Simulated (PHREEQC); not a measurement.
A solution holds 0.09 mol/kgw LiOH and 0.00011 mol/kgw H3BO3, at 95 °C. Closed to the air; pH follows from the charge balance.

Computed with PHREEQC (ion-association model, wateq4f.dat).

Each row changes one thing in this solution. Precipitation was switched off in this run.

```csv
case,pH,ionic strength (mol/kgw),H3BO3 (mol/kgw)
as made,11.17,0.0900,3.24e-7
0.0029 mol/kgw H3AsO3 added,11.16,0.0900,3.35e-7
LiOH left out,6.10,7.94e-7,0.000110
0.0047 mol/kgw CdCl2 added,?,0.0939,?
H3BO3 from 0.00011 to 0.000121 mol/kgw,11.17,0.0900,3.56e-7
H3BO3 from 0.00011 to 0.00055 mol/kgw,11.17,0.0900,?
H3BO3 from 0.00011 to 0.000165 mol/kgw,11.17,0.0900,4.86e-7
0.02 mol/kgw HBr added,11.06,0.0900,4.16e-7
```

Task: Some entries are withheld; supply them.

Result: 
- 0.0047 mol/kgw CdCl2 added, pH: 11.14
- 0.0047 mol/kgw CdCl2 added, H3BO3 (mol/kgw): 3.42e-7
- H3BO3 from 0.00011 to 0.00055 mol/kgw, H3BO3 (mol/kgw): 1.63e-6

Complexes and solids missing from the database can't appear. Some of these states are supersaturated (in CdOHCl, for instance). At this temperature some constants are extrapolated from 25 °C, and those without enthalpy data are left unchanged.
